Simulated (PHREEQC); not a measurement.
Part of a PHREEQC output (ion-association model, wateq4f.dat) (species under 1e-09 mol/kgw left out):

```
Initial solution 1.

-----------------------------Solution composition------------------------------

	Elements           Molality       Moles

	Cl                3.500e-05   3.500e-05
	K                 3.500e-05   3.500e-05
	Na                1.380e-01   1.380e-01
	P                 3.000e-03   3.000e-03
	S(6)              6.900e-02   6.900e-02

----------------------------Description of solution----------------------------

                                       pH  =   3.102      Charge balance
                                       pe  =   4.000
                        Activity of water  =   0.997
                 Ionic strength (mol/kgw)  =   1.847e-01
                       Mass of water (kg)  =   1.000e+00
                 Total alkalinity (eq/kg)  =  -3.000e-03
                       Temperature (°C)  =  25.00
                  Electrical balance (eq)  =   2.129e-14
 Percent error, 100*(Cat-|An|)/(Cat+|An|)  =   0.00
                               Iterations  =   9
                                  Total H  = 1.110214e+02
                                  Total O  = 5.579422e+01

----------------------------Distribution of species----------------------------

                                               Log       Log       Log    mole V
   Species          Molality    Activity  Molality  Activity     Gamma  cm³/mol

   H+              9.885e-04   7.915e-04    -3.005    -3.102    -0.097      0.00
   H2O             5.551e+01   9.966e-01     1.744    -0.001     0.000     18.07
Cl            3.500e-05
   Cl-             3.500e-05   2.513e-05    -4.456    -4.600    -0.144     (0)
K             3.500e-05
   K+              3.141e-05   2.255e-05    -4.503    -4.647    -0.144     (0)
   KSO4-           3.585e-06   2.692e-06    -5.446    -5.570    -0.124     (0)
Na            1.380e-01
   Na+             1.272e-01   9.513e-02    -0.895    -1.022    -0.126     (0)
   NaSO4-          1.079e-02   8.100e-03    -1.967    -2.092    -0.124     (0)
   NaHPO4-         4.027e-08   3.024e-08    -7.395    -7.519    -0.124     (0)
P             3.000e-03
   H2PO4-          2.767e-03   2.078e-03    -2.558    -2.682    -0.124     (0)
   H3PO4           2.321e-04   2.422e-04    -3.634    -3.616     0.018     (0)
   HPO4-2          5.324e-07   1.630e-07    -6.274    -6.788    -0.514     (0)
   NaHPO4-         4.027e-08   3.024e-08    -7.395    -7.519    -0.124     (0)
S(6)          6.900e-02
   SO4-2           5.643e-02   1.699e-02    -1.248    -1.770    -0.521     (0)
   NaSO4-          1.079e-02   8.100e-03    -1.967    -2.092    -0.124     (0)
   HSO4-           1.780e-03   1.307e-03    -2.750    -2.884    -0.134     (0)
   KSO4-           3.585e-06   2.692e-06    -5.446    -5.570    -0.124     (0)

------------------------------Saturation indices-------------------------------

  Phase               SI** log IAP   log K(298 K,   1 atm)

  H2(g)           -14.20    -17.35   -3.15  H2
  H2O(g)           -1.51     -0.00    1.51  H2O
  Halite           -7.20     -5.62    1.58  NaCl
  Mirabilite       -2.71     -3.83   -1.11  Na2SO4:10H2O
  O2(g)           -54.78    -57.68   -2.89  O2
  Thenardite       -3.63     -3.81   -0.18  Na2SO4

**For a gas, SI = log10(fugacity). Fugacity = pressure * phi / 1 atm.
  For ideal gases, phi = 1.
```

What share of the S does its main species hold, and what mean charge does dissolved S carry?

SO4-2 holds 82 % of the S; over all its species the charge per S is -1.82.

Precipitation was switched off in this run. H3PO4, which wateq4f.dat lacks, is added to it with the constant of phreeqc.dat. Rows of some solids may be left out of the saturation table. The pe isn't typed and stays at its default of 4, so the indices of metals, sulfur and redox gases mean little.
